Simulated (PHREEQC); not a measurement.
Predominance of Fe at 25 °C: total Fe 3e-05 mol/kgw, in an inert sodium salt; pH is set by adding NaOH or an inert acid, and the ionic strength runs from 0.10 to 0.24 mol/kgw over the map. No CO2 enters from the air. The second axis is pe, inside the stability field of water, with full redox equilibrium. The run lets Hematite, Magnetite precipitate or redissolve, and no other solid.  Each point names the form that holds most of the Fe.

Model: ion-association model, wateq4f.dat, run in PHREEQC.

At pe = 5, how does the predominant form change with pH (grid from 1 to 13, step 1)?

Fe+2 at pH 1 to 3; Hematite (solid) at pH 4 to 13.

At pe = 3.5, how does the predominant form change with pH (grid from 1 to 13, step 1)?

Fe+2 at pH 1 to 4; Hematite (solid) at pH 5 to 13.

Phases and species missing from the database can't appear, and slow reactions may keep a real system off this map.  Solid Fe(OH)2 and iron metal are not in the database.
